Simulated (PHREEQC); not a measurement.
A solution holds 6.1e-05 mol Na2S, 1.5e-05 mol HCl and 4.8e-06 mol NaAsO2 per kg of water, at 25 °C. Closed to the air; pH follows from the charge balance.

The numbers come from PHREEQC with the ion-association model, wateq4f.dat.

No solid was allowed to form.

**Question.** What pH, ionic strength does the model give?

**Answer.** pH 9.68; ionic strength 0.000127 mol/kgw.

**Question.** In which forms is S present?

**Answer.** HS- 97 %, AsS(OH)(HS)- 2.4 % of the S.

Complexes and solids missing from the database can't appear. The polysulfide entries of wateq4f.dat were taken out for this run.
